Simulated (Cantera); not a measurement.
An isothermal, constant-pressure homogeneous reactor starts with C2H4 : O2 : N2 = 0.013 : 0.027 : 1 (molar parts), equivalence ratio 1.4, at 1450 K and 101000 Pa. Integrator tolerance rtol = 1e-08.

Model: GRI-Mech 3.0 (53 species, 325 reactions), integrated in Cantera. GRI-Mech 3.0 was tuned for natural gas; its chemistry of ethylene as a main component is partial and can be far from experiment. The temperature is held fixed by assumption; the heat of reaction is taken as removed at once.

Q: What does this change do: O2 0.027 to 0.014 parts?

A: 
```csv
quantity,before,after
x(C2H4) at 200 s,<1e-12 (gas-phase equilibrium <1e-12),1.61e-5 (gas-phase equilibrium <1e-12)
x(O2) at 200 s,2.95e-12 (gas-phase equilibrium 2.95e-12),<1e-12 (gas-phase equilibrium <1e-12)
x(H2) at 200 s,0.00878 (gas-phase equilibrium 0.00879),0.0174 (gas-phase equilibrium 0.0234)
x(CO) at 200 s,0.0140 (gas-phase equilibrium 0.0140),0.0185 (gas-phase equilibrium 0.0241)
x(H2O2) at 200 s,<1e-12 (gas-phase equilibrium <1e-12),<1e-12 (gas-phase equilibrium <1e-12)
```

Q: What does this change do: C2H4 0.013 to 0.071 parts?

A: 
```json
[
 {"quantity": "x(C2H4) at 200 s", "before": "<1e-12 (gas-phase equilibrium <1e-12)", "after": "0.00116 (gas-phase equilibrium 0.000430)"},
 {"quantity": "x(O2) at 200 s", "before": "2.95e-12 (gas-phase equilibrium 2.95e-12)", "after": "<1e-12 (gas-phase equilibrium <1e-12)"},
 {"quantity": "x(H2) at 200 s", "before": "0.00878 (gas-phase equilibrium 0.00879)", "after": "0.0726 (gas-phase equilibrium 0.0767)"},
 {"quantity": "x(CO) at 200 s", "before": "0.0140 (gas-phase equilibrium 0.0140)", "after": "0.0449 (gas-phase equilibrium 0.0453)"},
 {"quantity": "x(H2O2) at 200 s", "before": "<1e-12 (gas-phase equilibrium <1e-12)", "after": "<1e-12 (gas-phase equilibrium <1e-12)"}
]
```
GRI-Mech 3.0 stops at C3 and has no aromatics, soot or wall deposition, so with more carbon than oxygen in the feed, carbon stays in small species such as C2H2 where larger ones or solid carbon would form.
